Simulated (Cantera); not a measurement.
Feed: 1 mol Si, 0.34 mol CO2, 270 mol H2.

Points: T (K) = 1425, 1475, 1525, 1575, 1625, 1675, 1725, 1775, 1825, 1875, 1925, 1975, 2025, 2075; P (Pa) = 0.1, 1.5, 22, 320, 4600, 68000, 1e+06.

Cantera's Mixture.equilibrate('TP', solver="vcs", rtol=1e-11, max_steps=5000) on the NASA tables stopped like this:

```
ERROR: FAILURE its = 5001!

*******************************************************************************
CanteraError thrown by MultiPhase::equilibrate:
VCS solver failed. Return code: -1
*******************************************************************************
```

Question: What got this run through?

Answer: One answer among several that fit: The failure is numerical, not chemical. The same input converged with solver="gibbs", rtol=1e-10, max_steps=50000, and the result passed a check of the equilibrium conditions:
```
   1425        0.1  SiC(b)
   1475        0.1  SiC(b)
   1525        0.1  gas only
   1575        0.1  gas only
   1625        0.1  gas only
   1675        0.1  gas only
   1725        0.1  gas only
   1775        0.1  gas only
   1825        0.1  gas only
   1875        0.1  gas only
   1925        0.1  gas only
   1975        0.1  gas only
   2025        0.1  gas only
   2075        0.1  gas only
   1425        1.5  SiC(b)
   1475        1.5  SiC(b)
   1525        1.5  SiC(b)
   1575        1.5  SiC(b)
   1625        1.5  SiC(b)
   1675        1.5  gas only
   1725        1.5  gas only
   1775        1.5  gas only
   1825        1.5  gas only
   1875        1.5  gas only
   1925        1.5  gas only
   1975        1.5  gas only
   2025        1.5  gas only
   2075        1.5  gas only
   1425         22  Si(cr) + SiC(b)
   1475         22  Si(cr) + SiC(b)
   1525         22  SiC(b)
   1575         22  SiC(b)
   1625         22  SiC(b)
   1675         22  SiC(b)
   1725         22  SiC(b)
   1775         22  gas only
   1825         22  gas only
   1875         22  gas only
   1925         22  gas only
   1975         22  gas only
   2025         22  gas only
   2075         22  gas only
   1425        320  Si(cr) + SiC(b)
   1475        320  Si(cr) + SiC(b)
   1525        320  Si(cr) + SiC(b)
   1575        320  Si(cr) + SiC(b)
   1625        320  Si(cr) + SiC(b)
   1675        320  SiC(b)
   1725        320  SiC(b)
   1775        320  SiC(b)
   1825        320  SiC(b)
   1875        320  SiC(b)
   1925        320  gas only
   1975        320  gas only
   2025        320  gas only
   2075        320  gas only
   1425       4600  Si(cr) + SiC(b)
   1475       4600  Si(cr) + SiC(b)
   1525       4600  Si(cr) + SiC(b)
   1575       4600  Si(cr) + SiC(b)
   1625       4600  Si(cr) + SiC(b)
   1675       4600  Si(cr) + SiC(b)
   1725       4600  Si(L) + SiC(b)
   1775       4600  Si(L) + SiC(b)
   1825       4600  Si(L) + SiC(b)
   1875       4600  Si(L) + SiC(b)
   1925       4600  Si(L) + SiC(b)
   1975       4600  Si(L) + SiC(b)
   2025       4600  SiC(b)
   2075       4600  SiC(b)
   1425    6.8e+04  Si(cr) + SiC(b) + SiO2(hqz)
   1475    6.8e+04  Si(cr) + SiC(b) + SiO2(hqz)
   1525    6.8e+04  Si(cr) + SiC(b) + SiO2(hqz)
   1575    6.8e+04  Si(cr) + SiC(b)
   1625    6.8e+04  Si(cr) + SiC(b)
   1675    6.8e+04  Si(cr) + SiC(b)
   1725    6.8e+04  Si(L) + SiC(b)
   1775    6.8e+04  Si(L) + SiC(b)
   1825    6.8e+04  Si(L) + SiC(b)
   1875    6.8e+04  Si(L) + SiC(b)
   1925    6.8e+04  Si(L) + SiC(b)
   1975    6.8e+04  Si(L) + SiC(b)
   2025    6.8e+04  Si(L) + SiC(b)
   2075    6.8e+04  Si(L) + SiC(b)
   1425      1e+06  Si(cr) + SiC(b) + SiO2(hqz)
   1475      1e+06  Si(cr) + SiC(b) + SiO2(hqz)
   1525      1e+06  Si(cr) + SiC(b) + SiO2(hqz)
   1575      1e+06  Si(cr) + SiC(b) + SiO2(hqz)
   1625      1e+06  Si(cr) + SiC(b) + SiO2(hqz)
   1675      1e+06  Si(cr) + SiC(b) + SiO2(hqz)
   1725      1e+06  Si(L) + SiC(b) + SiO2(L)
   1775      1e+06  Si(L) + SiC(b)
   1825      1e+06  Si(L) + SiC(b)
   1875      1e+06  Si(L) + SiC(b)
   1925      1e+06  Si(L) + SiC(b)
   1975      1e+06  Si(L) + SiC(b)
   2025      1e+06  Si(L) + SiC(b)
   2075      1e+06  Si(L) + SiC(b)
```

The gas is ideal and each condensed phase is pure. Each liquid is taken as pure. Mutual solubility and eutectic melting of coexisting phases are not modelled. The tables hold silica as quartz up to 1696 K and as liquid above; real silica turns to tridymite and cristobalite and melts near 1996 K.
